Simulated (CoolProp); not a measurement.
A single-stage vapour-compression cycle with the fluid: evaporating at 236.15 K (dew point), condensing at 274.15 K (bubble point), superheat 10 K, subcooling 0 K, compressor efficiency 0.8, no pressure losses. The same conditions are run with several fluids, on thermodynamics alone (safety and materials aside).

The numbers come from the reference Helmholtz-energy equation of state of each fluid (R1234yf: Lemmon 2022; propylene: Lemmon 2013; cis-2-butene: Lemmon 2005; dimethyl ether: Wu 2011; trans-2-butene: Lemmon 2005; nitrous oxide: Lemmon 2006) in CoolProp.

```tsv
fluid	cooling COP	pressure ratio	discharge temperature (K)	refrigerating effect (kJ/kg)	volumetric capacity (kJ/m³)
R1234yf	4.20	4.55	292.4	145	600
propylene	4.23	3.75	309.3	352	1210
cis-2-butene	4.38	5.85	312.0	385	166
dimethyl ether	4.32	4.79	317.2	406	539
trans-2-butene	4.39	5.59	305.2	370	187
nitrous oxide	3.70	3.07	333.0	241	6090
```
